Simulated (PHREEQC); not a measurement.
Reverse-osmosis reject: an equilibrium model

Model water analysis in mg/kgw, 25 °C, pH 8.16:

| constituent | mg/kgw |
|---|---|
| Na | 1750 |
| K | 70 |
| Ca | 194 |
| Mg | 476 |
| Cl | 4480 |
| S(6) as SO4 | 47.7 |
| Alkalinity as HCO3 | 2.47 |
| Sr | 4.12 |
| Li | 0.691 |
| Ba | 2.75 |

Valence states are taken as typed.

Computed with PHREEQC (Pitzer model, pitzer.dat).

```
Item                         Result
--------------------  -------------
ionic strength        0.152 mol/kgw
specific conductance    12700 µS/cm
density                 1.002 g/cm³
osmotic coefficient           0.907
charge-balance error         -0.2 %
```

```
species  molality  activity   log γ
-------  --------  --------  ------
Cl-         0.126    0.0932  -0.132
Na+        0.0761    0.0585  -0.114
Mg+2       0.0196   0.00688  -0.454
Ca+2      0.00484   0.00164  -0.471
K+        0.00179   0.00135  -0.124
SO4-2    0.000496  0.000105  -0.674
Li+       9.95e-5   7.80e-5  -0.106
Sr+2      4.70e-5   1.62e-5  -0.462
HCO3-     3.31e-5   2.59e-5  -0.106
```

No solid was allowed to form. Examples of supersaturated solids here: Barite. Others may be too.
